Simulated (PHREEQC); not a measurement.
Part of a PHREEQC output (ion-association model, wateq4f.dat) (species under 1e-09 mol/kgw left out):

```
Initial solution 1.

-----------------------------Solution composition------------------------------

	Elements           Molality       Moles

	Cl                2.600e-01   2.600e-01
	Mg                2.800e-04   2.800e-04
	S(6)              3.470e-04   3.470e-04
	Zn                6.700e-05   6.700e-05

----------------------------Description of solution----------------------------

                                       pH  =   0.689      Charge balance
                                       pe  =   4.000
                        Activity of water  =   0.991
                 Ionic strength (mol/kgw)  =   2.607e-01
                       Mass of water (kg)  =   1.000e+00
                 Total alkalinity (eq/kg)  =  -2.600e-01
                       Temperature (°C)  =  25.00
                  Electrical balance (eq)  =  -3.918e-17
 Percent error, 100*(Cat-|An|)/(Cat+|An|)  =  -0.00
                               Iterations  =   9
                                  Total H  = 1.112724e+02
                                  Total O  = 5.550760e+01

----------------------------Distribution of species----------------------------

                                               Log       Log       Log    mole V
   Species          Molality    Activity  Molality  Activity     Gamma  cm³/mol

   H+              2.597e-01   2.045e-01    -0.586    -0.689    -0.104      0.00
   H2O             5.551e+01   9.912e-01     1.744    -0.004     0.000     18.07
Cl            2.600e-01
   Cl-             2.600e-01   1.798e-01    -0.585    -0.745    -0.160     (0)
   ZnCl+           1.127e-05   7.872e-06    -4.948    -5.104    -0.156     (0)
   ZnCl2           1.396e-06   1.482e-06    -5.855    -5.829     0.026     (0)
   ZnCl3-          4.280e-07   2.990e-07    -6.369    -6.524    -0.156     (0)
   ZnCl4-2         9.930e-08   2.694e-08    -7.003    -7.570    -0.567     (0)
Mg            2.800e-04
   Mg+2            2.798e-04   9.060e-05    -3.553    -4.043    -0.490     (0)
   MgSO4           2.184e-07   2.319e-07    -6.661    -6.635     0.026     (0)
S(6)          3.470e-04
   HSO4-           3.055e-04   2.171e-04    -3.515    -3.663    -0.148     (0)
   SO4-2           4.122e-05   1.092e-05    -4.385    -4.962    -0.577     (0)
   MgSO4           2.184e-07   2.319e-07    -6.661    -6.635     0.026     (0)
   ZnSO4           3.921e-08   4.164e-08    -7.407    -7.381     0.026     (0)
Zn            6.700e-05
   Zn+2            5.377e-05   1.627e-05    -4.269    -4.789    -0.519     (0)
   ZnCl+           1.127e-05   7.872e-06    -4.948    -5.104    -0.156     (0)
   ZnCl2           1.396e-06   1.482e-06    -5.855    -5.829     0.026     (0)
   ZnCl3-          4.280e-07   2.990e-07    -6.369    -6.524    -0.156     (0)
   ZnCl4-2         9.930e-08   2.694e-08    -7.003    -7.570    -0.567     (0)
   ZnSO4           3.921e-08   4.164e-08    -7.407    -7.381     0.026     (0)

------------------------------Saturation indices-------------------------------

  Phase               SI** log IAP   log K(298 K,   1 atm)

  Bianchite        -8.01     -9.77   -1.76  ZnSO4:6H2O
  Brucite         -19.51     -2.67   16.84  Mg(OH)2
  Epsomite         -6.89     -9.03   -2.14  MgSO4:7H2O
  Goslarite        -7.82     -9.78   -1.96  ZnSO4:7H2O
  H2(g)            -9.38    -12.53   -3.15  H2
  H2O(g)           -1.51     -0.00    1.51  H2O
  O2(g)           -64.44    -67.33   -2.89  O2
  Zincite(c)      -14.55     -3.41   11.14  ZnO
  Zincosite       -12.76     -9.75    3.01  ZnSO4
  Zn(OH)2-a       -15.87     -3.42   12.45  Zn(OH)2
  Zn(OH)2-b       -15.17     -3.42   11.75  Zn(OH)2
  Zn(OH)2-c       -15.62     -3.42   12.20  Zn(OH)2
  Zn(OH)2-e       -14.92     -3.42   11.50  Zn(OH)2
  Zn(OH)2-g       -15.13     -3.42   11.71  Zn(OH)2
  Zn2(OH)2SO4     -20.67    -13.17    7.50  Zn2(OH)2SO4
  Zn2(OH)3Cl      -23.47     -8.27   15.20  Zn2(OH)3Cl
  Zn3O(SO4)2      -41.93    -22.91   19.02  ZnO:2ZnSO4
  Zn4(OH)6SO4     -48.40    -20.00   28.40  Zn4(OH)6SO4
  Zn5(OH)8Cl2     -58.45    -19.95   38.50  Zn5(OH)8Cl2
  ZnCl2           -13.31     -6.28    7.03  ZnCl2
  ZnMetal         -38.55    -12.79   25.76  Zn
  ZnO(a)          -14.72     -3.41   11.31  ZnO
  ZnSO4:H2O        -9.18     -9.75   -0.57  ZnSO4:H2O

**For a gas, SI = log10(fugacity). Fugacity = pressure * phi / 1 atm.
  For ideal gases, phi = 1.
```

Problem. What share of the Zn does its main species hold, and what mean charge does dissolved Zn carry?

Solution. Zn+2 holds 80 % of the Zn; over all its species the charge per Zn is 1.76.

This is a speciation only: nothing precipitates in the calculation. Species that the database lacks are ignored. Rows of some solids may be left out of the saturation table. The pe isn't typed and stays at its default of 4, so the indices of metals, sulfur and redox gases mean little.
